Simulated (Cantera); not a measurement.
Cantera run:

```python
import numpy as np
import cantera as ct

gas_names = """
    O2 N2
""".split()
cond_names = """
    B(b) BN(s) B2O3(L)
""".split()


def load(file, names, dense=False):
    # The tables refer to 1 bar. Condensed volumes are neglected.
    table = {s.name: s for s in ct.Species.list_from_file(file)}
    out = []
    for n in names:
        d = dict(table[n].input_data)
        d["thermo"] = dict(d["thermo"], **{"reference-pressure": 1e5})
        if dense:
            d["equation-of-state"] = {"model": "constant-volume", "density": "1e6 g/cm^3"}
        out.append(ct.Species.from_dict(d))
    return out


species = {s.name: s for s in load("nasa_gas.yaml", gas_names) + load("nasa_condensed.yaml", cond_names)}
T = 1425
g = {n: (s.thermo.h(T) - T * s.thermo.s(T)) / (ct.gas_constant * T * np.log(10)) for n, s in species.items()}
valid = cond_names  # the entries whose range holds T


def stable(la, lb):
    # potentials (over RT ln 10) of the two non-metals from log10 p(O2) and log10 p(N2) in bar
    mu = {}
    mu["O"] = (g["O2"] + la) / 2
    mu["N"] = (g["N2"] + lb) / 2
    cost = {}
    for n in valid:
        c = species[n].composition
        cost[n] = (g[n] - sum(c.get(e, 0) * m for e, m in mu.items())) / c["B"]
    return min(cost, key=cost.get)


results = []
for lb in [0, -1, -2, -3, -4, -5, -6, -7, -8, -9, -10, -11]:
    row = [stable(la, lb) for la in [-29, -27.2, -25.4, -23.6, -21.8, -19.9, -18.1, -16.3, -14.5, -12.7, -10.9, -9.1, -7.2, -5.4, -3.6, -1.8, 0]]
    results.append(row)
    print(f"{lb:6.1f}  " + " ".join(f"{valid.index(n):x}" for n in row))
print("key: " + ", ".join(f"{i:x} {n}" for i, n in enumerate(valid)))
```

It prints:

```
   0.0  1 1 1 1 1 1 1 2 2 2 2 2 2 2 2 2 2
  -1.0  1 1 1 1 1 1 1 2 2 2 2 2 2 2 2 2 2
  -2.0  1 1 1 1 1 1 1 2 2 2 2 2 2 2 2 2 2
  -3.0  1 1 1 1 1 1 2 2 2 2 2 2 2 2 2 2 2
  -4.0  1 1 1 1 1 1 2 2 2 2 2 2 2 2 2 2 2
  -5.0  1 1 1 1 1 1 2 2 2 2 2 2 2 2 2 2 2
  -6.0  1 1 1 1 1 2 2 2 2 2 2 2 2 2 2 2 2
  -7.0  1 1 1 1 1 2 2 2 2 2 2 2 2 2 2 2 2
  -8.0  1 1 1 1 2 2 2 2 2 2 2 2 2 2 2 2 2
  -9.0  1 1 1 1 2 2 2 2 2 2 2 2 2 2 2 2 2
 -10.0  0 0 0 0 2 2 2 2 2 2 2 2 2 2 2 2 2
 -11.0  0 0 0 0 2 2 2 2 2 2 2 2 2 2 2 2 2
key: 0 B(b), 1 BN(s), 2 B2O3(L)
```

Source: NASA polynomial tables (part measured, part estimated), evaluated in Cantera.
